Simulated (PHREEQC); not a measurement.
PHREEQC input (ion-association model, phreeqc.dat):

```
SOLUTION 1
  temp 71
  units mmol/kgw
  pH 7 charge
  Cl 38
  Mg 25.6
  C(4) 0.33
  Na 0.66
  S(6) 6.6
END
```

Output (species under 1e-10 mol/kgw left out):

```
Initial solution 1.

-----------------------------Solution composition------------------------------

	Elements           Molality       Moles

	C(4)              3.300e-04   3.300e-04
	Cl                3.800e-02   3.800e-02
	Mg                2.560e-02   2.560e-02
	Na                6.600e-04   6.600e-04
	S(6)              6.600e-03   6.600e-03

----------------------------Description of solution----------------------------

                                       pH  =   8.237      Charge balance
                                       pe  =   4.000
    Specific Conductance (µS/cm,  71°C)  = 9606
                        Density (g/cm³)  =   0.97950
                               Volume (L)  =   1.02363
                        Activity of water  =   0.999
                 Ionic strength (mol/kgw)  =   6.514e-02
                       Mass of water (kg)  =   1.000e+00
                 Total alkalinity (eq/kg)  =   6.600e-04
                       Total CO2 (mol/kg)  =   3.300e-04
                       Temperature (°C)  =  71.00
                  Electrical balance (eq)  =   8.699e-14
 Percent error, 100*(Cat-|An|)/(Cat+|An|)  =   0.00
                               Iterations  =   6
                                  Total H  = 1.110130e+02
                                  Total O  = 5.553389e+01

----------------------------Distribution of species----------------------------

                                               Log       Log       Log    mole V
   Species          Molality    Activity  Molality  Activity     Gamma  cm³/mol

   OH-             3.763e-05   2.923e-05    -4.424    -4.534    -0.110     -3.88
   H+              6.979e-09   5.798e-09    -8.156    -8.237    -0.081      0.00
   H2O             5.551e+01   9.989e-01     1.744    -0.000     0.000     18.44
C(4)          3.300e-04
   HCO3-           2.427e-04   1.939e-04    -3.615    -3.713    -0.098     26.13
   MgCO3           4.154e-05   4.217e-05    -4.382    -4.375     0.007    -17.09
   MgHCO3+         3.713e-05   2.907e-05    -4.430    -4.537    -0.106      6.08
   CO3-2           6.125e-06   2.494e-06    -5.213    -5.603    -0.390     -6.42
   CO2             2.268e-06   2.302e-06    -5.644    -5.638     0.007     36.83
   NaCO3-          2.288e-07   1.806e-07    -6.641    -6.743    -0.103      0.20
   NaHCO3          4.464e-08   4.531e-08    -7.350    -7.344     0.007      1.80
Cl            3.800e-02
   Cl-             3.800e-02   2.965e-02    -1.420    -1.528    -0.108     18.04
Mg            2.560e-02
   Mg+2            2.072e-02   8.741e-03    -1.684    -2.058    -0.375    -22.83
   MgSO4           4.556e-03   4.624e-03    -2.341    -2.335     0.007      6.88
   MgOH+           2.468e-04   1.998e-04    -3.608    -3.699    -0.092     (0)
   MgCO3           4.154e-05   4.217e-05    -4.382    -4.375     0.007    -17.09
   MgHCO3+         3.713e-05   2.907e-05    -4.430    -4.537    -0.106      6.08
Na            6.600e-04
   Na+             6.563e-04   5.209e-04    -3.183    -3.283    -0.100      0.24
   NaSO4-          3.402e-06   2.718e-06    -5.468    -5.566    -0.098     12.53
   NaCO3-          2.288e-07   1.806e-07    -6.641    -6.743    -0.103      0.20
   NaHCO3          4.464e-08   4.531e-08    -7.350    -7.344     0.007      1.80
S(6)          6.600e-03
   MgSO4           4.556e-03   4.624e-03    -2.341    -2.335     0.007      6.88
   SO4-2           2.041e-03   8.086e-04    -2.690    -3.092    -0.402     16.88
   NaSO4-          3.402e-06   2.718e-06    -5.468    -5.566    -0.098     12.53
   HSO4-           1.836e-09   1.449e-09    -8.736    -8.839    -0.103     41.69

------------------------------Saturation indices-------------------------------

  Phase               SI** log IAP   log K(344 K,   1 atm)

  CO2(g)           -3.79     -5.64   -1.85  CO2
  H2(g)           -24.66    -27.80   -3.14  H2
  H2O(g)           -0.50     -0.00    0.50  H2O
  Halite           -6.41     -4.81    1.60  NaCl
  O2(g)           -20.84    -23.93   -3.09  O2

**For a gas, SI = log10(fugacity). Fugacity = pressure * phi / 1 atm.
  For ideal gases, phi = 1.
```

No solid was allowed to form. Away from 25 °C the constants follow the database's enthalpies or fits; those with neither stay at their 25 °C values. Rows of some solids may be left out of the saturation table. The pe isn't typed and stays at its default of 4, so the indices of metals, sulfur and redox gases mean little. Solids whose constants lack an enthalpy keep their 25 °C log K in the table.
